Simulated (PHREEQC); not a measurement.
Part of a PHREEQC output (ion-association model, wateq4f.dat) (species under 1e-09 mol/kgw left out):

```
Initial solution 1.

-----------------------------Solution composition------------------------------

	Elements           Molality       Moles

	Br                1.500e-01   1.500e-01
	C(4)              2.000e-02   2.000e-02
	K                 2.800e-01   2.800e-01
	N(-3)             2.000e-02   2.000e-02
	Na                1.500e-01   1.500e-01

----------------------------Description of solution----------------------------

                                       pH  =  12.059      Charge balance
                                       pe  =   4.000
                        Activity of water  =   0.986
                 Ionic strength (mol/kgw)  =   4.188e-01
                       Mass of water (kg)  =   1.000e+00
                 Total alkalinity (eq/kg)  =   3.000e-01
                       Total CO2 (mol/kg)  =   2.000e-02
                       Temperature (°C)  =  67.00
                  Electrical balance (eq)  =  -1.631e-11
 Percent error, 100*(Cat-|An|)/(Cat+|An|)  =  -0.00
                               Iterations  =  11
                                  Total H  = 1.113125e+02
                                  Total O  = 5.580624e+01

----------------------------Distribution of species----------------------------

                                               Log       Log       Log    mole V
   Species          Molality    Activity  Molality  Activity     Gamma  cm³/mol

   OH-             2.400e-01   1.501e-01    -0.620    -0.824    -0.204     (0)
   H2O             5.551e+01   9.856e-01     1.744    -0.006     0.000     18.39
Br            1.500e-01
   Br-             1.500e-01   1.066e-01    -0.824    -0.972    -0.148     (0)
C(4)          2.000e-02
   NaCO3-          1.558e-02   1.066e-02    -1.807    -1.972    -0.165     (0)
   CO3-2           4.401e-03   9.621e-04    -2.356    -3.017    -0.660     (0)
   HCO3-           1.663e-05   1.137e-05    -4.779    -4.944    -0.165     (0)
   NaHCO3          5.394e-07   5.940e-07    -6.268    -6.226     0.042     (0)
K             2.800e-01
   K+              2.800e-01   1.777e-01    -0.553    -0.750    -0.197     (0)
N(-3)         2.000e-02
   NH3             2.000e-02   2.000e-02    -1.699    -1.699     0.000     (0)
   NH4+            3.249e-06   2.310e-06    -5.488    -5.636    -0.148     (0)
Na            1.500e-01
   Na+             1.344e-01   9.288e-02    -0.872    -1.032    -0.161     (0)
   NaCO3-          1.558e-02   1.066e-02    -1.807    -1.972    -0.165     (0)
   NaHCO3          5.394e-07   5.940e-07    -6.268    -6.226     0.042     (0)

------------------------------Saturation indices-------------------------------

  Phase               SI** log IAP   log K(340 K,   1 atm)

  CO2(g)           -8.87    -10.69   -1.83  CO2
  H2(g)           -32.12    -35.43   -3.31  H2
  H2O(g)           -0.56     -0.01    0.56  H2O
  Nahcolite        -5.76     -5.98   -0.21  NaHCO3
  Natron           -5.26     -5.14    0.11  Na2CO3:10H2O
  NH3(g)           -2.73     -1.70    1.03  NH3
  O2(g)            -6.58     -9.66   -3.08  O2
  Thermonatrite    -4.96     -5.09   -0.13  Na2CO3:H2O
  Trona            -8.65    -11.07   -2.42  NaHCO3:Na2CO3:2H2O

**For a gas, SI = log10(fugacity). Fugacity = pressure * phi / 1 atm.
  For ideal gases, phi = 1.
```

### Question
What share of the C does its main species hold, and what mean charge does dissolved C carry?

### Answer
NaCO3- holds 78 % of the C; over all its species the charge per C is -1.22.

This is a speciation only: nothing precipitates in the calculation. Carbamate, which ammonia and carbonate form, is missing from the database. At this temperature some constants are extrapolated from 25 °C, and those without enthalpy data are left unchanged. Rows of some solids may be left out of the saturation table. The pe isn't typed and stays at its default of 4, so the indices of metals, sulfur and redox gases mean little. Solids whose constants lack an enthalpy keep their 25 °C log K in the table.
